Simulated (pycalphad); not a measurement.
Computed with pycalphad from the COST 507 light-alloy database (1999), at 1 atm. The data set is of 1999 and partly superseded. Diffusion is slow at the low end, where real alloys seldom reach equilibrium.

## Ti-38.05Si (at.%): equilibrium cooling sequence

```tsv
T (°C)	phases above	phases below
2120.6	LIQUID	LIQUID + SI3TI5
2106.0	LIQUID + SI3TI5	SI3TI5
708.4	SI3TI5	SI3TI5 + SI4TI5
```

Changes were sought between steps of 100 K, so a narrower field can be missed.

Database names, with the compositions (at.%) that they take in these runs: SI3TI5: Ti 62 Si 38; SI4TI5: Ti 56 Si 44.
